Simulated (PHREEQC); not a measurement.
**Phosphoric acid bath: an equilibrium model**

Make-up at 25 °C: 0.021 mol/kgw H3PO4, 0.00072 mol/kgw HF and 0.11 mol/kgw NiSO4. It is in equilibrium with CO2 at log p = -2 (atm). Otherwise closed; pH follows from the charge balance.

All values are PHREEQC results (ion-association model, wateq4f.dat), not measurements.

* **pH**: 2.34
* **ionic strength**: 0.243 mol/kgw
* **total alkalinity**: -21.7 meq/kg

| species | molality | activity | log γ |
|---|---|---|---|
| Ni+2 | 0.0614 | 0.0184 | -0.525 |
| SO4-2 | 0.0526 | 0.0143 | -0.565 |
| NiSO4 | 0.0484 | 0.0512 | 0.024 |
| H2PO4- | 0.0144 | 0.0105 | -0.134 |
| HSO4- | 0.00880 | 0.00629 | -0.145 |
| H3PO4 | 0.00664 | 0.00703 | 0.024 |
| H+ | 0.00573 | 0.00453 | -0.102 |
| HF | 0.000551 | 0.000583 | 0.024 |
| CO2 | 0.000322 | 0.000340 | 0.024 |
| Ni(SO4)2-2 | 0.000132 | 3.93e-5 | -0.525 |
| F- | 0.000124 | 8.58e-5 | -0.160 |

No solid was allowed to form. H3PO4, which wateq4f.dat lacks, is added to it with the constant of phreeqc.dat. The database has no phosphate complexes of Ni.
